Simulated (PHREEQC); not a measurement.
PHREEQC input (ion-association model, wateq4f.dat):

```
SOLUTION 1
  temp 20
  units mol/kgw
  pH 7 charge
  S(6) 0.063
  Al 0.042
  Cl 0.216
  Ca 0.108
END
```

Output:

```
Initial solution 1.

-----------------------------Solution composition------------------------------

	Elements           Molality       Moles

	Al                4.200e-02   4.200e-02
	Ca                1.080e-01   1.080e-01
	Cl                2.160e-01   2.160e-01
	S(6)              6.300e-02   6.300e-02

----------------------------Description of solution----------------------------

                                       pH  =   3.826      Charge balance
                                       pe  =   4.000
                        Activity of water  =   0.993
                 Ionic strength (mol/kgw)  =   4.057e-01
                       Mass of water (kg)  =   1.000e+00
                 Total alkalinity (eq/kg)  =  -3.332e-13
                       Temperature (°C)  =  20.00
                  Electrical balance (eq)  =  -7.736e-13
 Percent error, 100*(Cat-|An|)/(Cat+|An|)  =  -0.00
                               Iterations  =  12
                                  Total H  = 1.110130e+02
                                  Total O  = 5.575850e+01

----------------------------Distribution of species----------------------------

                                               Log       Log       Log    mole V
   Species          Molality    Activity  Molality  Activity     Gamma  cm³/mol

   H+              1.933e-04   1.494e-04    -3.714    -3.826    -0.112      0.00
   OH-             6.931e-11   4.515e-11   -10.159   -10.345    -0.186     (0)
   H2O             5.551e+01   9.935e-01     1.744    -0.003     0.000     18.05
Al            4.200e-02
   AlSO4+          2.404e-02   1.640e-02    -1.619    -1.785    -0.166     (0)
   Al+3            1.486e-02   1.461e-03    -1.828    -2.835    -1.007     (0)
   Al(SO4)2-       2.815e-03   1.920e-03    -2.551    -2.717    -0.166     (0)
   AlOH+2          2.803e-04   6.949e-05    -3.552    -4.158    -0.606     (0)
   Al(OH)2+        3.274e-06   2.310e-06    -5.485    -5.636    -0.151     (0)
   AlHSO4+2        7.247e-07   2.086e-07    -6.140    -6.681    -0.541     (0)
   Al(OH)3         1.409e-09   1.547e-09    -8.851    -8.811     0.041     (0)
   Al(OH)4-        2.674e-11   1.824e-11   -10.573   -10.739    -0.166     (0)
Ca            1.080e-01
   Ca+2            9.155e-02   2.501e-02    -1.038    -1.602    -0.564     (0)
   CaSO4           1.643e-02   1.804e-02    -1.784    -1.744     0.041     (0)
   CaHSO4+         2.031e-05   1.488e-05    -4.692    -4.827    -0.135     (0)
   CaOH+           3.836e-11   2.760e-11   -10.416   -10.559    -0.143     (0)
Cl            2.160e-01
   Cl-             2.160e-01   1.427e-01    -0.666    -0.846    -0.180     (0)
H(0)          3.028e-19
   H2              1.514e-19   1.662e-19   -18.820   -18.779     0.041     (0)
O(0)          0.000e+00
   O2              0.000e+00   0.000e+00   -56.509   -56.468     0.041     (0)
S(6)          6.300e-02
   AlSO4+          2.404e-02   1.640e-02    -1.619    -1.785    -0.166     (0)
   SO4-2           1.681e-02   3.791e-03    -1.775    -2.421    -0.647     (0)
   CaSO4           1.643e-02   1.804e-02    -1.784    -1.744     0.041     (0)
   Al(SO4)2-       2.815e-03   1.920e-03    -2.551    -2.717    -0.166     (0)
   HSO4-           7.254e-05   4.948e-05    -4.139    -4.306    -0.166     (0)
   CaHSO4+         2.031e-05   1.488e-05    -4.692    -4.827    -0.135     (0)
   AlHSO4+2        7.247e-07   2.086e-07    -6.140    -6.681    -0.541     (0)

------------------------------Saturation indices-------------------------------

  Phase               SI** log IAP   log K(293 K,   1 atm)

  Al(OH)3(a)       -2.50      8.63   11.13  Al(OH)3
  Basaluminite      1.77     24.47   22.70  Al4(OH)10SO4
  Boehmite         -0.30      8.64    8.94  AlOOH
  Diaspore          1.45      8.64    7.19  AlOOH
  Gibbsite          0.24      8.63    8.40  Al(OH)3
  Gypsum            0.55     -4.03   -4.58  CaSO4:2H2O
  H2(g)           -15.65    -18.78   -3.13  H2
  H2O(g)           -1.64     -0.00    1.64  H2O
  Jurbanite         1.80     -1.43   -3.23  AlOHSO4
  O2(g)           -53.61    -56.47   -2.85  O2
  Portlandite     -17.14      6.04   23.19  Ca(OH)2

**For a gas, SI = log10(fugacity). Fugacity = pressure * phi / 1 atm.
  For ideal gases, phi = 1.
```

No solid was allowed to form. Examples of supersaturated solids here: Basaluminite, Gypsum. Others may be too. Rows of some solids may be left out of the saturation table. The pe isn't typed and stays at its default of 4, so the indices of metals, sulfur and redox gases mean little.
